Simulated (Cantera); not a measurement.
**SiH2Cl2 + C2H4 + H2 (silicon carbide growth)**

Feed: 1 mol SiH2Cl2, 0.95 mol C2H4, 840 mol H2.

These are equilibrium values from Cantera (NASA tables, ideal gas, pure condensed phases), not measurements of a reactor. Candidate condensed phases: C, C6H6, C7H8, C8H18, Si, SiC; 109 gas species. The tables' values for SiCl3 are old estimates. Kinetics and transport are ignored.

Map the stable condensed phases over T = 852, 952, 1052, 1152, 1252, 1352, 1452, 1552, 1652, 1752, 1852, 1952, 2052, 2152 °C and P in Pa = 100, 200, 400, 790, 1600, 3200, 6300, 13000, 25000, 50000, 100000.


```
T in °C \ P in Pa
            100    200    400    790   1600   3200   6300  13000  25000  50000 100000
   2152       A      A      A      A      A      A      A      A      A      A      A
   2052       A      A      A      A      A      A      A      A      A      A      B
   1952       A      A      A      A      A      A      A      B      B      B      B
   1852       A      A      A      A      A      B      B      B      B      B      B
   1752       C      C      D      B      B      B      B      B      B      B      B
   1652       D      D      D      D      D      D      D      D      D      B      B
   1552       D      D      D      D      D      D      D      D      D      D      B
   1452       D      D      D      D      D      D      D      D      D      D      B
   1352       D      D      D      D      D      D      D      D      D      D      B
   1252       D      D      D      D      D      D      D      D      D      B      B
   1152       D      D      D      D      D      D      D      D      D      B      B
   1052       D      D      D      D      D      D      D      D      B      B      B
    952       D      D      D      D      D      D      D      B      B      B      B
    852       D      D      D      D      D      D      B      B      B      B      B
```
A: gas only; B: SiC; C: C; D: C + SiC.
